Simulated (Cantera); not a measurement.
A closed system holds: 1 mol CHF3, equilibrated at 3250 K and 33000 Pa.

Method: chemical equilibrium by Gibbs-energy minimisation in Cantera with the NASA 1993 tables (ideal gas, pure condensed phases). Candidate condensed phases: C, C6H6, C7H8, C8H18; 95 gas species. The numbers say what is thermodynamically allowed, not how fast it happens.

Base state: F 0.424, HF 0.364, CF2 0.115, CF 0.0790, C3 0.0110, H 0.00252, C 0.00138, C2 0.00117 (mole fractions); condensed: C(graphite).

What changes in the equilibrium state with this change: CHF3 replaced by CF4?


| species | before | after |
|---|---|---|
| F | 0.424 | 0.705 |
| CF2 | 0.115 | 0.203 |
| CF | 0.0790 | 0.0841 |
| HF | 0.364 | 0 |
| C3 | 0.0110 | 0.00289 |
| H | 0.00252 | 0 |
| C2H | 7.30e-5 | 0 |
| C2HF | 5.19e-5 | 0 |
| H2 | 2.03e-5 | 0 |
| C(graphite), mol | 0.361 | 0 |
Gases not in the tables: C2F6 and larger saturated fluorocarbons.
